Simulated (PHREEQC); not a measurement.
Part of a PHREEQC output (ion-association model, wateq4f.dat) (species under 1e-09 mol/kgw left out):

```
Initial solution 1.

-----------------------------Solution composition------------------------------

	Elements           Molality       Moles

	As(5)             2.600e-02   2.600e-02
	C(4)              1.256e-05   1.256e-05  Equilibrium with CO2(g)
	Cu(2)             1.200e-04   1.200e-04
	Na                5.200e-02   5.200e-02
	S(6)              2.601e-01   2.601e-01

----------------------------Description of solution----------------------------

                                       pH  =   0.719      Charge balance
                                       pe  =   4.000
                        Activity of water  =   0.990
                 Ionic strength (mol/kgw)  =   3.301e-01
                       Mass of water (kg)  =   1.000e+00
                 Total alkalinity (eq/kg)  =  -4.940e-01
                       Total CO2 (mol/kg)  =   1.256e-05
                       Temperature (°C)  =  25.00
                  Electrical balance (eq)  =   4.469e-15
 Percent error, 100*(Cat-|An|)/(Cat+|An|)  =   0.00
                               Iterations  =  20
                                  Total H  = 1.115584e+02
                                  Total O  = 5.665072e+01

----------------------------Distribution of species----------------------------

                                               Log       Log       Log    mole V
   Species          Molality    Activity  Molality  Activity     Gamma  cm³/mol

   H+              2.455e-01   1.912e-01    -0.610    -0.719    -0.109      0.00
   H2O             5.551e+01   9.901e-01     1.744    -0.004     0.000     18.07
As(5)         2.600e-02
   H3AsO4          2.503e-02   2.701e-02    -1.601    -1.568     0.033     (0)
   H2AsO4-         9.676e-04   7.081e-04    -3.014    -3.150    -0.136     (0)
C(4)          1.256e-05
   CO2             1.256e-05   1.355e-05    -4.901    -4.868     0.033     (0)
Cu(2)         1.200e-04
   Cu+2            8.302e-05   2.341e-05    -4.081    -4.631    -0.550     (0)
   CuSO4           3.698e-05   3.991e-05    -4.432    -4.399     0.033     (0)
Na            5.200e-02
   Na+             4.990e-02   3.596e-02    -1.302    -1.444    -0.142     (0)
   NaSO4-          2.102e-03   1.505e-03    -2.677    -2.823    -0.145     (0)
S(6)          2.601e-01
   HSO4-           2.235e-01   1.552e-01    -0.651    -0.809    -0.158     (0)
   SO4-2           3.450e-02   8.348e-03    -1.462    -2.078    -0.616     (0)
   NaSO4-          2.102e-03   1.505e-03    -2.677    -2.823    -0.145     (0)
   CuSO4           3.698e-05   3.991e-05    -4.432    -4.399     0.033     (0)

------------------------------Saturation indices-------------------------------

  Phase               SI** log IAP   log K(298 K,   1 atm)

  Antlerite       -21.40    -13.11    8.29  Cu3(OH)4SO4
  As2O5(cr)       -11.35     -3.12    8.23  As2O5
  Azurite         -35.79    -32.04    3.75  Cu3(OH)2(CO3)2
  Brochantite     -31.66    -16.32   15.34  Cu4(OH)6SO4
  Chalcanthite     -4.09     -6.73   -2.64  CuSO4:5H2O
  CO2(g)           -3.40     -4.87   -1.47  CO2
  Cu(OH)2         -11.84     -3.20    8.64  Cu(OH)2
  Cu3(AsO4)2:6w   -19.84    -54.96  -35.12  Cu3(AsO4)2:6H2O
  CuCO3           -15.12    -24.75   -9.63  CuCO3
  CuOCuSO4        -21.44     -9.91   11.53  CuO:CuSO4
  CuSO4            -9.72     -6.71    3.01  CuSO4
  H2(g)            -9.44    -12.59   -3.15  H2
  H2O(g)           -1.51     -0.00    1.51  H2O
  Langite         -33.11    -16.32   16.79  Cu4(OH)6SO4:H2O
  Malachite       -22.77    -17.62    5.15  Cu2(OH)2CO3
  Mirabilite       -3.90     -5.01   -1.11  Na2SO4:10H2O
  Nahcolite       -11.40    -11.95   -0.55  NaHCO3
  Natron          -21.74    -23.05   -1.31  Na2CO3:10H2O
  O2(g)           -64.32    -67.21   -2.89  O2
  Tenorite        -10.82     -3.20    7.62  CuO
  Thenardite       -4.79     -4.97   -0.18  Na2SO4
  Thermonatrite   -23.13    -23.01    0.12  Na2CO3:H2O
  Trona           -34.17    -34.96   -0.80  NaHCO3:Na2CO3:2H2O

**For a gas, SI = log10(fugacity). Fugacity = pressure * phi / 1 atm.
  For ideal gases, phi = 1.
```

Q: What share of the As does its main species hold, and what mean charge does dissolved As carry?

A: H3AsO4 holds 96 % of the As; over all its species the charge per As is -0.04.

Precipitation was switched off in this run. The database has no arsenate complexes of Cu. Rows of some solids may be left out of the saturation table. The pe isn't typed and stays at its default of 4, so the indices of metals, sulfur and redox gases mean little.
